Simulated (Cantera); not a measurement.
Input: 1 mol C₂H₂, 0.0074 mol O₂, 0.5 mol N₂, equilibrated at 623 K and 1.33 mbar.

Cantera equilibrium calculation (NASA polynomials, part measured and part estimated; ideal gas, pure solids and liquids). Candidate condensed phases: C, C₆H₆, C₇H₈, C₈H₁₈, H₂O; 136 gas species. The numbers say what is thermodynamically allowed, not how fast it happens.

Base state: H₂ 0.622, N₂ 0.342, CH₄ 0.0263, H₂O 0.00810, CO 0.00130, CO₂ 0.000358, NH₃ 1.09e-5 (mole fractions); condensed: C(graphite).

Problem. What changes in the equilibrium state with this change: O₂ from 0.0074 to 0.45 mol?

Solution. 
```
species             before    after
----------------  --------  -------
H₂                   0.622    0.404
N₂                   0.342    0.270
CO₂               0.000358    0.172
H₂O                0.00810    0.115
CO                 0.00130   0.0284
CH₄                 0.0263   0.0111
NH₃                1.09e-5  5.05e-6
C(graphite), mol      1.96     1.61
```
